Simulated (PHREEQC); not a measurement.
0.35 g of hydrous ferric oxide (600 m²/g; 0.2 weak and 0.005 strong sites per Fe, Dzombak-Morel constants, diffuse double layer) in 1 kg of water with 0.1 mol/kgw of an inert sodium salt and 0.29 mmol/kgw NaAsO2, at 25 °C; the pH is set by adding NaOH or the inert anion's acid. No oxygen is let in. The system is closed to CO2. Nothing may precipitate in this run.

All values are PHREEQC results (ion-association model, wateq4f.dat), not measurements.

Problem. Predict surface charge σ (C/m²), surface potential ψ (mV) at pH = 3, 4.88, 6.75, 8.25, 8.62.

Solution. 
```json
[
 {"pH": "3", "surface charge σ (C/m²)": "0.281", "surface potential ψ (mV)": "139"},
 {"pH": "4.88", "surface charge σ (C/m²)": "0.176", "surface potential ψ (mV)": "116"},
 {"pH": "6.75", "surface charge σ (C/m²)": "0.051", "surface potential ψ (mV)": "58"},
 {"pH": "8.25", "surface charge σ (C/m²)": "-0.004", "surface potential ψ (mV)": "-6"},
 {"pH": "8.62", "surface charge σ (C/m²)": "-0.017", "surface potential ψ (mV)": "-22"}
]
```

The oxide is taken as insoluble; below pH 4 it would dissolve.
